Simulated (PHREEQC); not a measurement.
Solution (20 °C): 0.25 mol/kgw KHCO3, 0.047 mol/kgw K2HPO4 and 0.24 mol/kgw KCl. Closed to the air; pH follows from the charge balance.

Equilibrium calculation in PHREEQC: ion-association model, phreeqc.dat.

Each row changes one thing in this solution. Precipitation was switched off in this run.

```csv
case,pH,ionic strength (mol/kgw),HPO4-2 (mol/kgw),KHPO4- (mol/kgw),CO3-2 (mol/kgw),CO2 (mol/kgw),SI of Sylvite (KCl)
as made,8.11,0.618,0.0376,0.00790,0.00415,0.00274,-2.13
K2HPO4 from 0.047 to 0.0705 mol/kgw,___,___,0.0563,0.0122,0.00449,0.00254,___
KCl from 0.24 to 0.264 mol/kgw,8.11,0.642,0.0375,0.00808,0.00415,0.00275,-2.07
0.0028 mol/kgw CO2 added,7.97,___,0.0372,0.00781,0.00302,0.00386,-2.13
KCl from 0.24 to 0.36 mol/kgw,8.09,0.736,0.0368,0.00874,0.00414,0.00277,-1.89
KHCO3 from 0.25 to 0.025 mol/kgw,8.47,0.394,0.0401,0.00611,0.000840,0.000129,-2.30
```

Complete the blanks.


- K2HPO4 from 0.047 to 0.0705 mol/kgw, pH: 8.13
- K2HPO4 from 0.047 to 0.0705 mol/kgw, ionic strength (mol/kgw): 0.680
- K2HPO4 from 0.047 to 0.0705 mol/kgw, SI of Sylvite (KCl): -2.11
- 0.0028 mol/kgw CO2 added, ionic strength (mol/kgw): 0.617

The ionic strength passes 0.7 mol/kgw, the rough limit of the ion-association models, in KCl from 0.24 to 0.36 mol/kgw. Complexes and solids missing from the database can't appear.
